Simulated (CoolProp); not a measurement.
A single-stage vapour-compression cycle with the fluid: evaporating at 230.15 K (dew point), condensing at 292.15 K (bubble point), superheat 2 K, subcooling 8 K, compressor efficiency 0.7, no pressure losses. The same conditions are run with several fluids, on thermodynamics alone (safety and materials aside).

The numbers come from the reference Helmholtz-energy equation of state of each fluid (R143a: Lemmon and Jacobsen 2000; nitrous oxide: Lemmon 2006; R134a: Tillner-Roth 1994; R236FA: Pan 2012; CH2F2 (R32): Tillner-Roth 1997; R1234ze(E): Thol 2016) in CoolProp.

```tsv
fluid	cooling COP	pressure ratio	discharge temperature (K)	refrigerating effect (kJ/kg)	volumetric capacity (kJ/m³)
R143a	(withheld)	8.72	327.3	(withheld)	840
nitrous oxide	1.76	5.86	383.6	208	4510
R134a	2.11	12.7	333.2	159	375
R236FA	2.06	18.2	(withheld)	117	113
CH2F2 (R32)	2.03	9.28	(withheld)	283	1240
R1234ze(E)	2.08	13.3	(withheld)	141	264
```

Complete the blanks.


- R143a, cooling COP: 2.01
- R143a, refrigerating effect (kJ/kg): 148
- R236FA, discharge temperature (K): 310.1
- CH2F2 (R32), discharge temperature (K): 401.8
- R1234ze(E), discharge temperature (K): 319.3
